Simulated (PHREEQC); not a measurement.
Predominance of Cd at 25 °C: total Cd 4e-05 mol/kgw, in an inert sodium salt; pH is set by adding NaOH or an inert acid, and the ionic strength runs from 0.10 to 0.63 mol/kgw over the map. No CO2 enters from the air. The second axis is log10 of total C(4) in mol/kgw; Cd is present as Cd, under 0.21 atm of O2. Only these solids could form: Cd(OH)2, Otavite.  Each point names the form that holds most of the Cd.

The numbers come from PHREEQC with the ion-association model, wateq4f.dat.

Q: Which form predominates at each of these points? (1) pH 10, log total C(4) -2.25; (2) pH 3, log total C(4) -6; (3) pH 5, log total C(4) -5.17; (4) pH 11, log total C(4) -6; (5) pH 12, log total C(4) -5.58; (6) pH 9, log total C(4) -1.

A: (1) Otavite (solid); (2) Cd+2; (3) Cd+2; (4) Cd(OH)2 (solid); (5) Cd(OH)2 (solid); (6) Otavite (solid).

Phases and species missing from the database can't appear, and slow reactions may keep a real system off this map.
